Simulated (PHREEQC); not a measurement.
Dissolve 0.0025 mol/kgw Cu(NO3)2, 0.0038 mol/kgw HBF4 and 4.2e-05 mol/kgw Na2SO4 at 20 °C. Closed to the air; pH follows from the charge balance.

All values are PHREEQC results (ion-association model, wateq4f.dat), not measurements.

### Question
Give the saturation index SI = log(IAP/K) of Chalcanthite (CuSO4:5H2O), Tenorite (CuO), CuF2:2H2O (CuF2:2H2O), before anything precipitates. Which could form?

### Answer
Chalcanthite -4.84; Tenorite -5.64; CuF2:2H2O -4.54. All of them are undersaturated. (pH 2.48.)

Real BF4- forms and hydrolyses slowly; the run takes it at equilibrium.

A positive SI says that a solid can form, not how fast.
